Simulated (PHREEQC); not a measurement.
PHREEQC input (ion-association model, phreeqc.dat):

```
SOLUTION 1
  temp 25
  pressure 10
  units mol/kgw
  pH 7 charge
  Na 0.00236
  Si 0.00018
  P 0.15
  K 0.45
END
```

Output (species under 1e-10 mol/kgw left out):

```
Initial solution 1.

-----------------------------Solution composition------------------------------

	Elements           Molality       Moles

	K                 4.500e-01   4.500e-01
	Na                2.360e-03   2.360e-03
	P                 1.500e-01   1.500e-01
	Si                1.800e-04   1.800e-04

----------------------------Description of solution----------------------------

                                       pH  =  12.082      Charge balance
                                       pe  =   4.000
    Specific Conductance (µS/cm,  25°C)  = 32394
                        Density (g/cm³)  =   1.02715
                               Volume (L)  =   1.00500
                        Activity of water  =   0.989
                 Ionic strength (mol/kgw)  =   8.608e-01
                       Mass of water (kg)  =   1.000e+00
                 Total alkalinity (eq/kg)  =   3.024e-01
                       Temperature (°C)  =  25.00
                           Pressure (atm)  = 10.00
                  Electrical balance (eq)  =  -1.088e-14
 Percent error, 100*(Cat-|An|)/(Cat+|An|)  =  -0.00
                               Iterations  =  12
                                  Total H  = 1.110521e+02
                                  Total O  = 5.612759e+01

----------------------------Distribution of species----------------------------

                                               Log       Log       Log    mole V
   Species          Molality    Activity  Molality  Activity     Gamma  cm³/mol

   OH-             2.066e-02   1.220e-02    -1.685    -1.914    -0.229     -2.29
   H2O             5.551e+01   9.894e-01     1.744    -0.005     0.000     18.06
K             4.500e-01
   K+              4.477e-01   2.723e-01    -0.349    -0.565    -0.216      9.80
   KHPO4-          2.294e-03   1.520e-03    -2.639    -2.818    -0.179     39.92
Na            2.360e-03
   Na+             2.346e-03   1.699e-03    -2.630    -2.770    -0.140     -0.36
   NaHPO4-         1.397e-05   9.259e-06    -4.855    -5.033    -0.179     94.66
P             1.500e-01
   PO4-3           1.315e-01   1.587e-03    -0.881    -2.799    -1.918    -16.40
   HPO4-2          1.621e-02   2.884e-03    -1.790    -2.540    -0.750     10.12
   KHPO4-          2.294e-03   1.520e-03    -2.639    -2.818    -0.179     39.92
   NaHPO4-         1.397e-05   9.259e-06    -4.855    -5.033    -0.179     94.66
   H2PO4-          5.748e-08   3.808e-08    -7.240    -7.419    -0.179     35.02
Si            1.800e-04
   H3SiO4-         1.421e-04   8.698e-05    -3.847    -4.061    -0.213     28.84
   H2SiO4-2        3.751e-05   7.228e-06    -4.426    -5.141    -0.715     (0)
   H4SiO4          3.969e-07   4.839e-07    -6.401    -6.315     0.086     52.09

------------------------------Saturation indices-------------------------------

  Phase               SI** log IAP   log K(298 K,  10 atm)

  Chalcedony       -2.76     -6.31   -3.55  SiO2
  H2(g)           -32.21    -35.32   -3.11  H2
  H2O(g)           -1.50     -0.00    1.50  H2O
  O2(g)           -18.86    -21.76   -2.90  O2
  Quartz           -2.33     -6.31   -3.98  SiO2
  SiO2(a)          -3.59     -6.31   -2.71  SiO2

**For a gas, SI = log10(fugacity). Fugacity = pressure * phi / 1 atm.
  For ideal gases, phi = 1.
```

No solid was allowed to form. The ionic strength is past about 0.7 mol/kgw, beyond the range of this activity model, so the values are rough. Rows of some solids may be left out of the saturation table. The pe isn't typed and stays at its default of 4, so the indices of metals, sulfur and redox gases mean little.
